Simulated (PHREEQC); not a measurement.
PHREEQC input (Pitzer model, pitzer.dat):

```
SOLUTION 1
  temp 65
  units mol/kgw
  pH 7 charge
  Na 0.34
END
SELECTED_OUTPUT 1
  -reset false
  -pH true
  -pe true
  -ionic_strength true
  -water true
  -totals Ba Na S
  -molalities H+ Na+ Ba+2 SO4-2 OH- HSO4-
  -equilibrium_phases Barite
  -saturation_indices Mirabilite Thenardite
PRINT
  -reset false
USE solution 1
REACTION 1
  NaOH 1
  0 0.0208 0.0417 0.0625 0.0833 0.104 0.125 0.146 0.167 0.188 0.208 0.229 0.25 moles
EQUILIBRIUM_PHASES 1
  Barite 0 30
END
```

Selected output (columns that matter, 13 of 13 rows; NaOH added (mol) added in front):

```
NaOH added (mol)	pH	mu	Ba	Na	S	m_Na+	m_Ba+2	m_SO4-2	m_OH-	si_Mirabilite	si_Thenardite
0	12.275	0.34041	0.00010312	0.34	0.00010312	0.34	0.00010312	0.00010312	0.34	-6.0991	-5.567
0.0208	12.3	0.36123	0.0001066	0.3608	0.0001066	0.3608	0.0001066	0.0001066	0.3608	-6.0559	-5.5208
0.0417	12.323	0.38214	0.00011004	0.3817	0.00011004	0.3817	0.00011004	0.00011004	0.3817	-6.0151	-5.477
0.0625	12.345	0.40295	0.00011341	0.4025	0.00011341	0.4025	0.00011341	0.00011341	0.4025	-5.9768	-5.4356
0.0833	12.366	0.42377	0.00011674	0.4233	0.00011674	0.4233	0.00011674	0.00011674	0.4233	-5.9406	-5.3964
0.104	12.386	0.44448	0.00012	0.444	0.00012	0.444	0.00012	0.00012	0.444	-5.9064	-5.3591
0.125	12.405	0.46549	0.00012326	0.465	0.00012326	0.465	0.00012326	0.00012326	0.465	-5.8734	-5.3231
0.146	12.424	0.48651	0.00012649	0.486	0.00012649	0.486	0.00012649	0.00012649	0.486	-5.842	-5.2886
0.167	12.442	0.50752	0.00012967	0.507	0.00012967	0.507	0.00012967	0.00012967	0.507	-5.8121	-5.2555
0.188	12.459	0.52853	0.00013282	0.528	0.00013282	0.528	0.00013282	0.00013282	0.528	-5.7835	-5.2237
0.208	12.475	0.54854	0.00013579	0.548	0.00013579	0.548	0.00013579	0.00013579	0.548	-5.7573	-5.1946
0.229	12.491	0.56956	0.00013888	0.569	0.00013888	0.569	0.00013888	0.00013888	0.569	-5.731	-5.1652
0.25	12.507	0.59057	0.00014193	0.59	0.00014193	0.59	0.00014193	0.00014193	0.59	-5.7057	-5.1367
```

Complexes and solids missing from the database can't appear. At this temperature some constants are extrapolated from 25 °C, and those without enthalpy data are left unchanged.
